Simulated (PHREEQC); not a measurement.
Part of a PHREEQC output (ion-association model, phreeqc.dat) (species under 1e-09 mol/kgw left out):

```
Initial solution 1.

-----------------------------Solution composition------------------------------

	Elements           Molality       Moles

	B                 9.200e-04   9.200e-04
	Cu(2)             4.600e-04   4.600e-04
	F                 3.680e-03   3.680e-03
	Li                2.400e-02   2.400e-02
	S(6)              1.400e-02   1.400e-02
	Zn                2.000e-03   2.000e-03

----------------------------Description of solution----------------------------

                                       pH  =   3.634      Charge balance
                                       pe  =   4.000
    Specific Conductance (µS/cm,  86°C)  = 6750
                        Density (g/cm³)  =   0.96952
                               Volume (L)  =   1.03329
                        Activity of water  =   0.999
                 Ionic strength (mol/kgw)  =   3.939e-02
                       Mass of water (kg)  =   1.000e+00
                 Total alkalinity (eq/kg)  =  -2.760e-03
                       Temperature (°C)  =  86.00
                  Electrical balance (eq)  =   5.414e-13
 Percent error, 100*(Cat-|An|)/(Cat+|An|)  =   0.00
                               Iterations  =   9
                                  Total H  = 1.110178e+02
                                  Total O  = 5.556491e+01

----------------------------Distribution of species----------------------------

                                               Log       Log       Log    mole V
   Species          Molality    Activity  Molality  Activity     Gamma  cm³/mol

   H+              2.742e-04   2.325e-04    -3.562    -3.634    -0.072      0.00
   OH-             1.778e-09   1.435e-09    -8.750    -8.843    -0.093     -4.64
   H2O             5.551e+01   9.993e-01     1.744    -0.000     0.000     18.61
B             9.200e-04
   H3BO3           8.703e-04   8.783e-04    -3.060    -3.056     0.004     41.92
   BF2(OH)2-       3.629e-05   2.956e-05    -4.440    -4.529    -0.089     (0)
   BF4-            6.936e-06   5.649e-06    -5.159    -5.248    -0.089     (0)
   BF3OH-          5.355e-06   4.361e-06    -5.271    -5.360    -0.089     (0)
   BF(OH)3-        1.065e-06   8.677e-07    -5.973    -6.062    -0.089     (0)
   H2BO3-          6.724e-09   5.476e-09    -8.172    -8.261    -0.089     (0)
Cu(2)         4.600e-04
   Cu+2            2.658e-04   1.250e-04    -3.575    -3.903    -0.328    -27.90
   CuSO4           1.877e-04   1.894e-04    -3.727    -3.723     0.004     17.14
   CuF+            6.490e-06   5.286e-06    -5.188    -5.277    -0.089     (0)
   CuOH+           6.619e-09   5.373e-09    -8.179    -8.270    -0.091     (0)
   Cu2(OH)2+2      4.379e-09   1.927e-09    -8.359    -8.715    -0.356     (0)
F             3.680e-03
   F-              1.809e-03   1.460e-03    -2.743    -2.836    -0.093     -2.75
   HF              1.698e-03   1.714e-03    -2.770    -2.766     0.004     13.98
   BF2(OH)2-       3.629e-05   2.956e-05    -4.440    -4.529    -0.089     (0)
   ZnF+            2.296e-05   1.870e-05    -4.639    -4.728    -0.089     (0)
   HF2-            1.291e-05   1.051e-05    -4.889    -4.978    -0.089     22.37
   BF4-            6.936e-06   5.649e-06    -5.159    -5.248    -0.089     (0)
   CuF+            6.490e-06   5.286e-06    -5.188    -5.277    -0.089     (0)
   BF3OH-          5.355e-06   4.361e-06    -5.271    -5.360    -0.089     (0)
   BF(OH)3-        1.065e-06   8.677e-07    -5.973    -6.062    -0.089     (0)
Li            2.400e-02
   Li+             2.346e-02   1.943e-02    -1.630    -1.712    -0.082     -2.47
   LiSO4-          5.406e-04   4.434e-04    -3.267    -3.353    -0.086     (0)
S(6)          1.400e-02
   SO4-2           1.159e-02   5.229e-03    -1.936    -2.282    -0.346     15.56
   ZnSO4           8.606e-04   8.684e-04    -3.065    -3.061     0.004     16.50
   HSO4-           7.072e-04   5.760e-04    -3.150    -3.240    -0.089     41.43
   LiSO4-          5.406e-04   4.434e-04    -3.267    -3.353    -0.086     (0)
   CuSO4           1.877e-04   1.894e-04    -3.727    -3.723     0.004     17.14
   Zn(SO4)2-2      5.679e-05   2.499e-05    -4.246    -4.602    -0.356     15.21
Zn            2.000e-03
   Zn+2            1.060e-03   4.797e-04    -2.975    -3.319    -0.344    -28.30
   ZnSO4           8.606e-04   8.684e-04    -3.065    -3.061     0.004     16.50
   Zn(SO4)2-2      5.679e-05   2.499e-05    -4.246    -4.602    -0.356     15.21
   ZnF+            2.296e-05   1.870e-05    -4.639    -4.728    -0.089     (0)
   ZnOH+           1.293e-07   1.053e-07    -6.888    -6.978    -0.089     (0)

------------------------------Saturation indices-------------------------------

  Phase               SI** log IAP   log K(359 K,   1 atm)

  H2(g)           -15.51    -18.64   -3.12  H2
  H2O(g)           -0.23     -0.00    0.23  H2O
  O2(g)           -35.66    -38.77   -3.11  O2
  Zn(OH)2(e)       -7.55      3.95   11.50  Zn(OH)2

**For a gas, SI = log10(fugacity). Fugacity = pressure * phi / 1 atm.
  For ideal gases, phi = 1.
```

**Question.** What share of the F does its main species hold, and what mean charge does dissolved F carry?

**Answer.** F- holds 49 % of the F; over all its species the charge per F is -0.50.

This is a speciation only: nothing precipitates in the calculation. Away from 25 °C the constants follow the database's enthalpies or fits; those with neither stay at their 25 °C values. Real BF4- forms and hydrolyses slowly; the run takes it at equilibrium. Rows of some solids may be left out of the saturation table. The pe isn't typed and stays at its default of 4, so the indices of metals, sulfur and redox gases mean little. Solids whose constants lack an enthalpy keep their 25 °C log K in the table.
